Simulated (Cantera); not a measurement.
# Thermodynamics of fluorocarbon and chlorocarbon gases, feed CCl4 + H2

Input: 1 mol CCl4, 0.25 mol H2, at 0.530 bar.

Equilibrium computed with Cantera from the NASA thermochemical tables; the gas is ideal and each condensed phase is pure. Candidate condensed phases: C, C6H6, C7H8, C8H18; 91 gas species. Gases not in the tables: chlorinated aromatics. Rates play no part.

```json
[
 {"T (K)": "1048", "log p Cl2": "-0.39", "log p HCl": "-0.93", "log p Cl": "-3.31", "log p CCl4": "-3.15", "log p CCl3": "-6.69", "log p C2Cl4": "-5.97", "log p C2Cl2": "-8.63", "n C(graphite)": "0.997"},
 {"T (K)": "1073", "log p Cl2": "-0.39", "log p HCl": "-0.93", "log p Cl": "-3.16", "log p CCl4": "-3.25", "log p CCl3": "-6.59", "log p C2Cl4": "-5.98", "log p C2Cl2": "-8.38", "n C(graphite)": "0.998"},
 {"T (K)": "1098", "log p Cl2": "-0.39", "log p HCl": "-0.93", "log p Cl": "-3.02", "log p CCl4": "-3.35", "log p CCl3": "-6.50", "log p C2Cl4": "-5.98", "log p C2Cl2": "-8.14", "n C(graphite)": "0.998"},
 {"T (K)": "1123", "log p Cl2": "-0.39", "log p HCl": "-0.93", "log p Cl": "-2.89", "log p CCl4": "-3.45", "log p CCl3": "-6.42", "log p C2Cl4": "-5.99", "log p C2Cl2": "-7.92", "n C(graphite)": "0.998"},
 {"T (K)": "1148", "log p Cl2": "-0.39", "log p HCl": "-0.93", "log p Cl": "-2.77", "log p CCl4": "-3.54", "log p CCl3": "-6.33", "log p C2Cl4": "-5.99", "log p C2Cl2": "-7.70", "n C(graphite)": "0.999"},
 {"T (K)": "1173", "log p Cl2": "-0.39", "log p HCl": "-0.93", "log p Cl": "-2.64", "log p CCl4": "-3.62", "log p CCl3": "-6.25", "log p C2Cl4": "-6.00", "log p C2Cl2": "-7.49", "n C(graphite)": "0.999"},
 {"T (K)": "1198", "log p Cl2": "-0.39", "log p HCl": "-0.93", "log p Cl": "-2.53", "log p CCl4": "-3.71", "log p CCl3": "-6.18", "log p C2Cl4": "-6.00", "log p C2Cl2": "-7.30", "n C(graphite)": "0.999"},
 {"T (K)": "1223", "log p Cl2": "-0.39", "log p HCl": "-0.93", "log p Cl": "-2.42", "log p CCl4": "-3.79", "log p CCl3": "-6.10", "log p C2Cl4": "-6.01", "log p C2Cl2": "-7.11", "n C(graphite)": "0.999"},
 {"T (K)": "1248", "log p Cl2": "-0.39", "log p HCl": "-0.93", "log p Cl": "-2.31", "log p CCl4": "-3.86", "log p CCl3": "-6.03", "log p C2Cl4": "-6.01", "log p C2Cl2": "-6.92", "n C(graphite)": "0.999"},
 {"T (K)": "1273", "log p Cl2": "-0.39", "log p HCl": "-0.93", "log p Cl": "-2.21", "log p CCl4": "-3.94", "log p CCl3": "-5.97", "log p C2Cl4": "-6.02", "log p C2Cl2": "-6.75", "n C(graphite)": "0.999"},
 {"T (K)": "1298", "log p Cl2": "-0.39", "log p HCl": "-0.93", "log p Cl": "-2.11", "log p CCl4": "-4.01", "log p CCl3": "-5.91", "log p C2Cl4": "-6.03", "log p C2Cl2": "-6.58", "n C(graphite)": "1.000"},
 {"T (K)": "1323", "log p Cl2": "-0.39", "log p HCl": "-0.93", "log p Cl": "-2.02", "log p CCl4": "-4.08", "log p CCl3": "-5.84", "log p C2Cl4": "-6.03", "log p C2Cl2": "-6.42", "n C(graphite)": "1.000"}
]
```
log p: log10 of the partial pressure in bar; n: condensed amount in mol.

From 1048 K to 1323 K the condensed part is C(graphite). The main C-bearing gas is CCl4 throughout.
